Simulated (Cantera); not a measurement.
An isothermal, constant-pressure homogeneous reactor starts with C₂H₄ : O₂ : N₂ = 0.0078 : 0.043 : 1 (molar parts), at 1048 K and 1.68 atm. Integrator tolerance rtol = 1e-08.

Computed with Cantera and GRI-Mech 3.0 (53 species, 325 reactions). GRI-Mech 3.0 was tuned for natural gas; its chemistry of ethylene as a main component is partial and can be far from experiment. The temperature is held fixed by assumption; the heat of reaction is taken as removed at once.

Q: What does this change do: 0.094 parts H2 added?

A: 
```json
[
 {"quantity": "x(C₂H₄) at 100 s", "before": "<1e-12 (gas-phase equilibrium <1e-12)", "after": "5.39e-6 (gas-phase equilibrium <1e-12)"},
 {"quantity": "x(O₂) at 100 s", "before": "0.0187 (gas-phase equilibrium 0.0186)", "after": "3.02e-7 (gas-phase equilibrium <1e-12)"},
 {"quantity": "x(N₂O) at 100 s", "before": "7.92e-8 (gas-phase equilibrium 1.92e-9)", "after": "2.49e-10 (gas-phase equilibrium <1e-12)"},
 {"quantity": "x(CH₃) at 100 s", "before": "<1e-12 (gas-phase equilibrium <1e-12)", "after": "1.58e-9 (gas-phase equilibrium <1e-12)"},
 {"quantity": "x(OH) at 100 s", "before": "6.94e-8 (gas-phase equilibrium 5.20e-8)", "after": "2.02e-11 (gas-phase equilibrium 4.91e-12)"},
 {"quantity": "x(C₂H₂) at 100 s", "before": "<1e-12 (gas-phase equilibrium <1e-12)", "after": "5.00e-7 (gas-phase equilibrium <1e-12)"},
 {"quantity": "x(CO) at 100 s", "before": "2.79e-11 (gas-phase equilibrium 2.42e-11)", "after": "0.0105 (gas-phase equilibrium 0.00556)"}
]
```
